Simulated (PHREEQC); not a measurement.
PHREEQC input (ion-association model, wateq4f.dat):

```
SOLUTION 1
  temp 80
  units mol/kgw
  pH 7 charge
  Cl 0.18
  Na 0.1882
  B 0.0164
  N(5) 0.0007
  Cu(2) 0.00035
END
```

Output:

```
Initial solution 1.

-----------------------------Solution composition------------------------------

	Elements           Molality       Moles

	B                 1.640e-02   1.640e-02
	Cl                1.800e-01   1.800e-01
	Cu(2)             3.500e-04   3.500e-04
	N(5)              7.000e-04   7.000e-04
	Na                1.882e-01   1.882e-01

----------------------------Description of solution----------------------------

                                       pH  =   8.588      Charge balance
                                       pe  =   4.000
                        Activity of water  =   0.993
                 Ionic strength (mol/kgw)  =   1.883e-01
                       Mass of water (kg)  =   1.000e+00
                 Total alkalinity (eq/kg)  =   8.200e-03
                       Temperature (°C)  =  80.00
                  Electrical balance (eq)  =   2.057e-15
 Percent error, 100*(Cat-|An|)/(Cat+|An|)  =   0.00
                               Iterations  =  11
                                  Total H  = 1.110550e+02
                                  Total O  = 5.555830e+01

----------------------------Distribution of species----------------------------

                                               Log       Log       Log    mole V
   Species          Molality    Activity  Molality  Activity     Gamma  cm³/mol

   OH-             1.371e-04   9.405e-05    -3.863    -4.027    -0.164     (0)
   H+              3.300e-09   2.581e-09    -8.481    -8.588    -0.107      0.00
   H2O             5.551e+01   9.934e-01     1.744    -0.003     0.000     18.54
B             1.640e-02
   H3BO3           8.986e-03   9.384e-03    -2.046    -2.028     0.019     (0)
   H2BO3-          7.414e-03   4.883e-03    -2.130    -2.311    -0.181     (0)
Cl            1.800e-01
   Cl-             1.800e-01   1.243e-01    -0.745    -0.906    -0.161     (0)
   CuCl+           4.709e-07   3.287e-07    -6.327    -6.483    -0.156     (0)
   CuCl2           3.470e-08   3.624e-08    -7.460    -7.441     0.019     (0)
   CuCl3-          5.212e-11   3.638e-11   -10.283   -10.439    -0.156     (0)
   CuCl4-2         2.477e-13   6.639e-14   -12.606   -13.178    -0.572     (0)
Cu(2)         3.500e-04
   Cu(OH)2         2.999e-04   3.132e-04    -3.523    -3.504     0.019     (0)
   Cu2(OH)2+2      2.434e-05   6.668e-06    -4.614    -5.176    -0.562     (0)
   CuOH+           5.579e-07   3.894e-07    -6.253    -6.410    -0.156     (0)
   CuCl+           4.709e-07   3.287e-07    -6.327    -6.483    -0.156     (0)
   Cu+2            3.405e-07   1.011e-07    -6.468    -6.995    -0.527     (0)
   CuCl2           3.470e-08   3.624e-08    -7.460    -7.441     0.019     (0)
   Cu(OH)3-        1.004e-08   7.265e-09    -7.998    -8.139    -0.141     (0)
   CuCl3-          5.212e-11   3.638e-11   -10.283   -10.439    -0.156     (0)
   Cu(OH)4-2       2.037e-12   5.580e-13   -11.691   -12.253    -0.562     (0)
   CuCl4-2         2.477e-13   6.639e-14   -12.606   -13.178    -0.572     (0)
H(0)          5.686e-29
   H2              2.843e-29   2.969e-29   -28.546   -28.527     0.019     (0)
N(5)          7.000e-04
   NO3-            7.000e-04   4.710e-04    -3.155    -3.327    -0.172     (0)
Na            1.882e-01
   Na+             1.882e-01   1.357e-01    -0.725    -0.867    -0.142     (0)
O(0)          8.644e-21
   O2              4.322e-21   4.513e-21   -20.364   -20.346     0.019     (0)

------------------------------Saturation indices-------------------------------

  Phase               SI** log IAP   log K(353 K,   1 atm)

  Atacamite         5.65     10.86    5.21  Cu2(OH)3Cl
  Cu(OH)2           3.28     10.18    6.90  Cu(OH)2
  Cu2(OH)3NO3       1.18      8.44    7.26  Cu2(OH)3NO3
  H2(g)           -25.18    -28.53   -3.35  H2
  H2O(g)           -0.31     -0.00    0.31  H2O
  Halite           -3.46     -1.77    1.69  NaCl
  Melanothallite  -11.13     -8.81    2.32  CuCl2
  O2(g)           -17.24    -20.35   -3.11  O2
  Tenorite          4.30     10.18    5.88  CuO

**For a gas, SI = log10(fugacity). Fugacity = pressure * phi / 1 atm.
  For ideal gases, phi = 1.
```

Precipitation was switched off in this run. The solution is supersaturated, for example in Cu(OH)2, Atacamite, so a real one may precipitate; this is no full list. Species that the database lacks are ignored. Away from 25 °C the constants follow the database's enthalpies or fits; those with neither stay at their 25 °C values. The database's constant for dissolved Cu(OH)2 is higher than later reviews accept. Rows of some solids may be left out of the saturation table. The pe isn't typed and stays at its default of 4, so the indices of metals, sulfur and redox gases mean little. Solids whose constants lack an enthalpy keep their 25 °C log K in the table.
